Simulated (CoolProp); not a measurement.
A single-stage vapour-compression cycle with the fluid: evaporating at 206.15 K (dew point), condensing at 240.15 K (bubble point), superheat 0 K, subcooling 8 K, compressor efficiency 0.85, no pressure losses. The same conditions are run with several fluids, on thermodynamics alone (safety and materials aside).

The numbers come from the reference Helmholtz-energy equation of state of each fluid (hydrogen chloride: Thol 2018; R1123: Akasaka 2020; R22: Kamei 1995; propylene: Lemmon 2013; chlorine: Thol 2021; CH3F (R41): Lemmon 2006) in CoolProp.

```csv
fluid,cooling COP,pressure ratio,discharge temperature (K),refrigerating effect (kJ/kg),volumetric capacity (kJ/m³)
hydrogen chloride,4.45,3.83,315.3,379,2170
R1123,4.71,4.80,268.2,196,720
R22,4.70,5.83,288.5,221,280
propylene,4.76,4.93,273.0,403,384
chlorine,4.46,5.84,340.7,280,212
CH3F (R41),4.54,4.06,296.7,416,1600
```
